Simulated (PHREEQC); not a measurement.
1.1 g of hydrous ferric oxide (600 m²/g; 0.2 weak and 0.005 strong sites per Fe, Dzombak-Morel constants, diffuse double layer) in 1 kg of water with 0.005 mol/kgw of an inert sodium salt and 4.7e-05 mol PbCl2, 1.2e-05 mol CuCl2 and 5.3e-06 mol CaCl2, at 25 °C; the pH is set by adding NaOH or the inert anion's acid. Oxygen alone is held at its pressure in air (log pO2 = -0.68). The system is closed to CO2. No solid was allowed to form.

Base run: PHREEQC, ion-association model, wateq4f.dat. Each further column changes one thing. The table gives Ca sorbed (%).

```csv
pH,base,no electrostatic term (-no_edl),background salt from 0.005 to 0.0005 mol/kgw,oxide from 1.1 to 5.5 g/kgw,0.0047 mol/kgw MgCl2 added
4,0.0,0.1,0.0,0.0,0.0
5.12,0.0,0.5,0.0,0.0,0.0
5.88,0.0,2.4,0.0,0.1,0.0
7,0.5,18.2,0.5,[?],0.4
8.12,39.3,42.4,43.5,93.5,1.7
8.88,94.4,[?],95.7,[?],2.0
10,99.9,[?],100.0,100.0,[?]
```

### Question
Fill in the missing entries.

### Answer

- 7, oxide from 1.1 to 5.5 g/kgw: 10.2
- 8.88, no electrostatic term (-no_edl): 57.3
- 8.88, oxide from 1.1 to 5.5 g/kgw: 99.8
- 10, no electrostatic term (-no_edl): 66.8
- 10, 0.0047 mol/kgw MgCl2 added: 2.1

The database's constant for dissolved Cu(OH)2 is higher than later reviews accept. In at least one series the solution becomes supersaturated in solids that the run did not let form, among them Brucite, Cu(OH)2, Pb(OH)2.
